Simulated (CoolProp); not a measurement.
A simple Rankine cycle with R1234ze(Z): condensing at 309.15 K, boiler at 2.2 MPa, turbine inlet 437.4 K, turbine efficiency 0.65, pump efficiency 0.6, no recuperator. Each further row changes one setting.

The numbers come from the reference Helmholtz-energy equation of state, Akasaka 2019 in CoolProp.

| case | thermal efficiency (%) | net work (kJ/kg) | heat in (kJ/kg) | turbine exit temperature (K) | volume ratio over the turbine |
|---|---|---|---|---|---|
| as stated | 10.9 | 32.6 | 299 | 378.6 | 9.39 |
| condensing temperature 301.15 K | 11.9 | 36.8 | 309 | 373.3 | 12.1 |
| boiler pressure 1.54 MPa | 9.6 | 29.6 | 310 | 392.3 | 6.19 |
| turbine efficiency 0.55 | 9.1 | 27.2 | 299 | 384.0 | 9.54 |
